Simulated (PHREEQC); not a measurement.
Part of a PHREEQC output (ion-association model, phreeqc.dat) (species under 1e-09 mol/kgw left out):

```
Initial solution 1.

-----------------------------Solution composition------------------------------

	Elements           Molality       Moles

	Cl                1.140e-01   1.140e-01
	Cu(2)             5.700e-02   5.700e-02

----------------------------Description of solution----------------------------

                                       pH  =   4.147      Charge balance
                                       pe  =   4.000
    Specific Conductance (µS/cm,  45°C)  = 14254
                        Density (g/cm³)  =   0.99710
                               Volume (L)  =   1.01060
                        Activity of water  =   0.997
                 Ionic strength (mol/kgw)  =   1.481e-01
                       Mass of water (kg)  =   1.000e+00
                 Total alkalinity (eq/kg)  =  -4.716e-14
                       Temperature (°C)  =  45.00
                  Electrical balance (eq)  =   2.089e-11
 Percent error, 100*(Cat-|An|)/(Cat+|An|)  =   0.00
                               Iterations  =   7
                                  Total H  = 1.110126e+02
                                  Total O  = 5.550631e+01

----------------------------Distribution of species----------------------------

                                               Log       Log       Log    mole V
   Species          Molality    Activity  Molality  Activity     Gamma  cm³/mol

   H+              8.873e-05   7.134e-05    -4.052    -4.147    -0.095      0.00
   H2O             5.551e+01   9.973e-01     1.744    -0.001     0.000     18.19
Cl            1.140e-01
   Cl-             1.024e-01   7.475e-02    -0.990    -1.126    -0.137     18.66
   CuCl+           1.085e-02   7.955e-03    -1.965    -2.099    -0.135     -2.87
   CuCl2           3.780e-04   3.911e-04    -3.423    -3.408     0.015     49.01
   CuCl3-          1.972e-07   1.446e-07    -6.705    -6.840    -0.135     (0)
Cu(2)         5.700e-02
   Cu+2            4.568e-02   1.579e-02    -1.340    -1.802    -0.461    -26.07
   CuCl+           1.085e-02   7.955e-03    -1.965    -2.099    -0.135     -2.87
   CuCl2           3.780e-04   3.911e-04    -3.423    -3.408     0.015     49.01
   Cu2(OH)2+2      4.280e-05   1.371e-05    -4.369    -4.863    -0.494     (0)
   CuOH+           3.012e-06   2.208e-06    -5.521    -5.656    -0.135     (0)
   CuCl3-          1.972e-07   1.446e-07    -6.705    -6.840    -0.135     (0)
   Cu(OH)2         6.233e-08   6.449e-08    -7.205    -7.191     0.015     (0)

------------------------------Saturation indices-------------------------------

  Phase               SI** log IAP   log K(318 K,   1 atm)

  H2(g)           -16.39    -19.52   -3.13  H2
  H2O(g)           -1.03     -0.00    1.03  H2O
  O2(g)           -44.28    -47.28   -3.01  O2

**For a gas, SI = log10(fugacity). Fugacity = pressure * phi / 1 atm.
  For ideal gases, phi = 1.
```

Problem. What share of the Cl does its main species hold, and what mean charge does dissolved Cl carry?

Solution. Cl- holds 90 % of the Cl; over all its species the charge per Cl is -0.80.

This is a speciation only: nothing precipitates in the calculation. At this temperature some constants are extrapolated from 25 °C, and those without enthalpy data are left unchanged. Rows of some solids may be left out of the saturation table. The pe isn't typed and stays at its default of 4, so the indices of metals, sulfur and redox gases mean little. The printed conductance leaves out ions that have no diffusion coefficient in the database. Solids whose constants lack an enthalpy keep their 25 °C log K in the table.
